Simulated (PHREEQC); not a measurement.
Synthetic water in mg/L, 25 °C, pH 2.61, pe 9.9: Na 120; K 22.6; Ca 432; Mg 410; Cl 797; S(6) as SO4 1990; Li 13.3; Zn 105; Mn(2) 0.983; Sr 1.46.

Valence states are taken as typed.

The numbers come from PHREEQC with the ion-association model, wateq4f.dat.

```
quantity                    before    after
-------------------------  -------  -------
ionic strength (mol/kgw)    0.0809   0.0685
Mg+2 (mol/kgw)              0.0119  0.00926
SO4-2 (mol/kgw)             0.0109  0.00647
Ca+2 (mol/kgw)             0.00797  0.00822
MgSO4 (mol/kgw)            0.00507  0.00767
CaSO4 (mol/kgw)            0.00280  0.00247
SI of Gypsum (CaSO4:2H2O)    -0.26    -0.34
SI of Celestite (SrSO4)      -1.02    -0.93
```

Which change was made?
A) all concentrations times 2 at the same typed pH
B) temperature from 25 to 85 °C at the same typed pH
C) Na from 120 to 60 mg/L

B, temperature from 25 to 85 °C at the same typed pH

Precipitation was switched off in this run. Away from 25 °C the constants follow the database's enthalpies or fits; those with neither stay at their 25 °C values.
